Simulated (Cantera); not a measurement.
What does this Cantera script print?

```python
import numpy as np
import cantera as ct

gas = ct.Solution("gri30.yaml")
gas.TPX = 350, 620000, {'C2H4': 1, 'O2': 3.41, 'N2': 18.1, 'H2': 0.027}
inlet = ct.Reservoir(gas, clone=True)
gas.equilibrate("HP")  # start burning
reactor = ct.IdealGasConstPressureReactor(gas, energy="on", clone=False)
exhaust = ct.Reservoir(gas, clone=True)
tau = [0.24, 0.11, 0.046, 0.02, 0.0087, 0.0038, 0.0017, 0.00072, 0.00031, 0.00014, 6e-05][0]
for a, b in ((inlet, reactor), (reactor, exhaust)):
    ct.MassFlowController(a, b, mdot=lambda t: reactor.mass / tau)
net = ct.ReactorNet([reactor])
show = ['C2H4', 'O2', 'CH2O', 'H2O', 'C2H6', 'NO2', 'C2H2']

rows = []
print(f"{'tau/s':>10s}{'T/K':>9s}" + "".join(f"{s:>11s}" for s in show))
for tau in [0.24, 0.11, 0.046, 0.02, 0.0087, 0.0038, 0.0017, 0.00072, 0.00031, 0.00014, 6e-05]:
    net.initial_time = 0.0
    net.advance(30 * tau)
    before = gas.X
    net.advance(40 * tau)
    drift = np.max(np.abs(gas.X - before) / (gas.X + 1e-9))
    rows.append([gas.T, *gas[show].X, drift])
    print(f"{tau:10.3e}{gas.T:9.1f}" + "".join(f"{x:11.3e}" for x in gas[show].X))
```

It prints:

```
     tau/s      T/K       C2H4         O2       CH2O        H2O       C2H6        NO2       C2H2
 2.400e-01   1986.0  7.727e-07  1.756e-02  5.182e-08  8.950e-02  2.686e-13  3.416e-07  1.496e-06
 1.100e-01   1984.7  1.523e-06  1.766e-02  1.038e-07  8.943e-02  8.499e-13  2.596e-07  2.703e-06
 4.600e-02   1981.7  3.058e-06  1.781e-02  2.148e-07  8.929e-02  3.041e-12  2.166e-07  4.691e-06
 2.000e-02   1976.8  5.632e-06  1.804e-02  4.144e-07  8.907e-02  9.849e-12  1.990e-07  7.212e-06
 8.700e-03   1968.6  9.968e-06  1.843e-02  7.834e-07  8.873e-02  3.082e-11  1.852e-07  1.039e-05
 3.800e-03   1956.0  1.716e-05  1.906e-02  1.464e-06  8.823e-02  9.476e-11  1.651e-07  1.441e-05
 1.700e-03   1937.6  2.875e-05  2.000e-02  2.670e-06  8.754e-02  2.850e-10  1.406e-07  1.950e-05
 7.200e-04   1908.9  5.003e-05  2.151e-02  5.042e-06  8.652e-02  9.643e-10  1.152e-07  2.698e-05
 3.100e-04   1868.7  8.859e-05  2.370e-02  9.462e-06  8.519e-02  3.471e-09  9.292e-08  3.796e-05
 1.400e-04   1815.2  1.623e-04  2.682e-02  1.785e-05  8.361e-02  1.351e-08  7.160e-08  5.521e-05
 6.000e-05   1726.3  3.771e-04  3.276e-02  4.134e-05  8.146e-02  8.979e-08  4.435e-08  9.534e-05
```

Model: GRI-Mech 3.0 (53 species, 325 reactions), integrated in Cantera. GRI-Mech 3.0 was tuned for natural gas; its chemistry of ethylene as a main component is partial and can be far from experiment.
